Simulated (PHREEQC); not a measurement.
PHREEQC input (ion-association model, wateq4f.dat):

```
SOLUTION_SPECIES
  PO4-3 + 3H+ = H3PO4  # constants of phreeqc.dat
    -log_k 21.721
    -delta_h -10.1 kJ
SOLUTION 1
  temp 50
  units mg/L
  pH 2.11
  pe 12.7
  Na 245
  K 148
  Ca 244
  Mg 32.7
  Cl 125
  S(6) 1970 as SO4
  P 1.48 as PO4
  Zn 6.83
  Ni 16.4
  B 0.33
END
```

Output (species under 1e-12 mol/kgw left out):

```
Initial solution 1.

-----------------------------Solution composition------------------------------

	Elements           Molality       Moles

	B                 3.061e-05   3.061e-05
	Ca                6.105e-03   6.105e-03
	Cl                3.536e-03   3.536e-03
	K                 3.796e-03   3.796e-03
	Mg                1.349e-03   1.349e-03
	Na                1.069e-02   1.069e-02
	Ni                2.801e-04   2.801e-04
	P                 1.563e-05   1.563e-05
	S(6)              2.056e-02   2.056e-02
	Zn                1.048e-04   1.048e-04

----------------------------Description of solution----------------------------

                                       pH  =   2.110
                                       pe  =  12.700
                        Activity of water  =   0.999
                 Ionic strength (mol/kgw)  =   4.674e-02
                       Mass of water (kg)  =   1.000e+00
                 Total alkalinity (eq/kg)  =  -1.673e-02
                       Temperature (°C)  =  50.00
                  Electrical balance (eq)  =   2.211e-03
 Percent error, 100*(Cat-|An|)/(Cat+|An|)  =   3.45
                               Iterations  =   9
                                  Total H  = 1.110293e+02
                                  Total O  = 5.558863e+01

----------------------------Distribution of species----------------------------

                                               Log       Log       Log    mole V
   Species          Molality    Activity  Molality  Activity     Gamma  cm³/mol

   H+              9.123e-03   7.762e-03    -2.040    -2.110    -0.070      0.00
   OH-             8.450e-12   6.831e-12   -11.073   -11.165    -0.092     (0)
   H2O             5.551e+01   9.991e-01     1.744    -0.000     0.000     18.23
B             3.061e-05
   H3BO3           3.061e-05   3.094e-05    -4.514    -4.509     0.005     (0)
   H2BO3-          4.379e-12   3.495e-12   -11.359   -11.457    -0.098     (0)
Ca            6.105e-03
   Ca+2            3.943e-03   1.835e-03    -2.404    -2.736    -0.332     (0)
   CaSO4           1.997e-03   2.019e-03    -2.700    -2.695     0.005     (0)
   CaHSO4+         1.641e-04   1.342e-04    -3.785    -3.872    -0.088     (0)
   CaH2PO4+        4.930e-07   4.070e-07    -6.307    -6.390    -0.083     (0)
   CaHPO4          7.752e-11   7.836e-11   -10.111   -10.106     0.005     (0)
Cl            3.536e-03
   Cl-             3.534e-03   2.862e-03    -2.452    -2.543    -0.092     (0)
   ZnCl+           7.965e-07   6.478e-07    -6.099    -6.189    -0.090     (0)
   NiCl+           7.477e-07   6.113e-07    -6.126    -6.214    -0.088     (0)
   NiCl2           6.284e-09   6.351e-09    -8.202    -8.197     0.005     (0)
   ZnCl2           2.107e-09   2.130e-09    -8.676    -8.672     0.005     (0)
   ZnCl3-          9.657e-12   7.854e-12   -11.015   -11.105    -0.090     (0)
K             3.796e-03
   K+              3.629e-03   2.939e-03    -2.440    -2.532    -0.092     (0)
   KSO4-           1.663e-04   1.373e-04    -3.779    -3.862    -0.083     (0)
Mg            1.349e-03
   Mg+2            7.136e-04   3.401e-04    -3.147    -3.468    -0.322     (0)
   MgSO4           6.350e-04   6.419e-04    -3.197    -3.193     0.005     (0)
   MgH2PO4+        1.164e-07   9.608e-08    -6.934    -7.017    -0.083     (0)
   MgHPO4          1.943e-11   1.964e-11   -10.712   -10.707     0.005     (0)
   MgOH+           1.529e-12   1.276e-12   -11.815   -11.894    -0.079     (0)
Na            1.069e-02
   Na+             1.042e-02   8.543e-03    -1.982    -2.068    -0.086     (0)
   NaSO4-          2.669e-04   2.203e-04    -3.574    -3.657    -0.083     (0)
   NaHPO4-         1.022e-12   8.434e-13   -11.991   -12.074    -0.083     (0)
Ni            2.801e-04
   Ni+2            1.904e-04   8.503e-05    -3.720    -4.070    -0.350     (0)
   NiSO4           8.892e-05   8.988e-05    -4.051    -4.046     0.005     (0)
   NiCl+           7.477e-07   6.113e-07    -6.126    -6.214    -0.088     (0)
   Ni(SO4)2-2      3.940e-08   1.759e-08    -7.405    -7.755    -0.350     (0)
   NiCl2           6.284e-09   6.351e-09    -8.202    -8.197     0.005     (0)
   NiOH+           9.354e-12   7.647e-12   -11.029   -11.117    -0.088     (0)
P             1.563e-05
   H3PO4           8.280e-06   8.369e-06    -5.082    -5.077     0.005     (0)
   H2PO4-          6.738e-06   5.562e-06    -5.171    -5.255    -0.083     (0)
   CaH2PO4+        4.930e-07   4.070e-07    -6.307    -6.390    -0.083     (0)
   MgH2PO4+        1.164e-07   9.608e-08    -6.934    -7.017    -0.083     (0)
   HPO4-2          1.108e-10   5.063e-11    -9.956   -10.296    -0.340     (0)
   CaHPO4          7.752e-11   7.836e-11   -10.111   -10.106     0.005     (0)
   MgHPO4          1.943e-11   1.964e-11   -10.712   -10.707     0.005     (0)
   NaHPO4-         1.022e-12   8.434e-13   -11.991   -12.074    -0.083     (0)
S(6)          2.056e-02
   SO4-2           9.768e-03   4.445e-03    -2.010    -2.352    -0.342     (0)
   HSO4-           7.436e-03   6.082e-03    -2.129    -2.216    -0.087     (0)
   CaSO4           1.997e-03   2.019e-03    -2.700    -2.695     0.005     (0)
   MgSO4           6.350e-04   6.419e-04    -3.197    -3.193     0.005     (0)
   NaSO4-          2.669e-04   2.203e-04    -3.574    -3.657    -0.083     (0)
   KSO4-           1.663e-04   1.373e-04    -3.779    -3.862    -0.083     (0)
   CaHSO4+         1.641e-04   1.342e-04    -3.785    -3.872    -0.088     (0)
   NiSO4           8.892e-05   8.988e-05    -4.051    -4.046     0.005     (0)
   ZnSO4           3.744e-05   3.785e-05    -4.427    -4.422     0.005     (0)
   Zn(SO4)2-2      2.564e-06   1.145e-06    -5.591    -5.941    -0.350     (0)
   Ni(SO4)2-2      3.940e-08   1.759e-08    -7.405    -7.755    -0.350     (0)
Zn            1.048e-04
   Zn+2            6.397e-05   3.041e-05    -4.194    -4.517    -0.323     (0)
   ZnSO4           3.744e-05   3.785e-05    -4.427    -4.422     0.005     (0)
   Zn(SO4)2-2      2.564e-06   1.145e-06    -5.591    -5.941    -0.350     (0)
   ZnCl+           7.965e-07   6.478e-07    -6.099    -6.189    -0.090     (0)
   ZnCl2           2.107e-09   2.130e-09    -8.676    -8.672     0.005     (0)
   ZnOH+           3.020e-11   2.469e-11   -10.520   -10.607    -0.088     (0)
   ZnCl3-          9.657e-12   7.854e-12   -11.015   -11.105    -0.090     (0)

------------------------------Saturation indices-------------------------------

  Phase               SI** log IAP   log K(323 K,   1 atm)

  Bianchite        -5.10     -6.87   -1.77  ZnSO4:6H2O
  Brucite         -14.55      0.75   15.30  Mg(OH)2
  Bunsenite       -10.94      0.15   11.09  NiO
  Epsomite         -3.84     -5.82   -1.98  MgSO4:7H2O
  Goslarite        -5.10     -6.87   -1.77  ZnSO4:7H2O
  Gypsum           -0.47     -5.09   -4.62  CaSO4:2H2O
  H2(g)           -29.62    -32.87   -3.25  H2
  H2O(g)           -0.91     -0.00    0.91  H2O
  Halite           -6.25     -4.61    1.63  NaCl
  Hydroxyapatite  -30.66    -36.13   -5.47  Ca5(PO4)3OH
  Mirabilite       -6.46     -6.49   -0.04  Na2SO4:10H2O
  Morenosite       -4.23     -6.43   -2.19  NiSO4:7H2O
  Ni(OH)2         -12.38      0.15   12.53  Ni(OH)2
  Ni3(PO4)2       -21.57    -52.87  -31.30  Ni3(PO4)2
  Ni4(OH)6SO4     -37.98     -5.98   32.00  Ni4(OH)6SO4
  O2(g)           -16.17    -19.20   -3.03  O2
  Portlandite     -19.56      1.48   21.04  Ca(OH)2
  Retgersite       -4.45     -6.42   -1.98  NiSO4:6H2O
  Thenardite       -6.28     -6.49   -0.21  Na2SO4
  Zincite(c)      -10.20     -0.30    9.90  ZnO
  Zincosite        -8.79     -6.87    1.92  ZnSO4
  Zn(OH)2-a       -12.75     -0.30   12.45  Zn(OH)2
  Zn(OH)2-b       -12.05     -0.30   11.75  Zn(OH)2
  Zn(OH)2-c       -12.50     -0.30   12.20  Zn(OH)2
  Zn(OH)2-e       -11.80     -0.30   11.50  Zn(OH)2
  Zn(OH)2-g       -12.01     -0.30   11.71  Zn(OH)2
  Zn2(OH)2SO4     -14.67     -7.17    7.50  Zn2(OH)2SO4
  Zn2(OH)3Cl      -20.45     -5.25   15.20  Zn2(OH)3Cl
  Zn3(PO4)2:4w    -22.18    -54.22  -32.04  Zn3(PO4)2:4H2O
  Zn3O(SO4)2      -29.54    -14.04   15.50  ZnO:2ZnSO4
  Zn4(OH)6SO4     -36.16     -7.76   28.40  Zn4(OH)6SO4
  Zn5(OH)8Cl2     -49.29    -10.79   38.50  Zn5(OH)8Cl2
  ZnCl2           -15.64     -9.60    6.04  ZnCl2
  ZnMetal         -53.59    -29.92   23.67  Zn
  ZnO(a)          -11.61     -0.30   11.31  ZnO
  ZnSO4:H2O        -5.70     -6.87   -1.17  ZnSO4:H2O

**For a gas, SI = log10(fugacity). Fugacity = pressure * phi / 1 atm.
  For ideal gases, phi = 1.
```

This is a speciation only: nothing precipitates in the calculation. Complexes and solids missing from the database can't appear. H3PO4, which wateq4f.dat lacks, is added to it with the constant of phreeqc.dat. At this temperature some constants are extrapolated from 25 °C, and those without enthalpy data are left unchanged. The database has no phosphate complexes of Zn, Ni. Rows of some solids may be left out of the saturation table. Solids whose constants lack an enthalpy keep their 25 °C log K in the table.
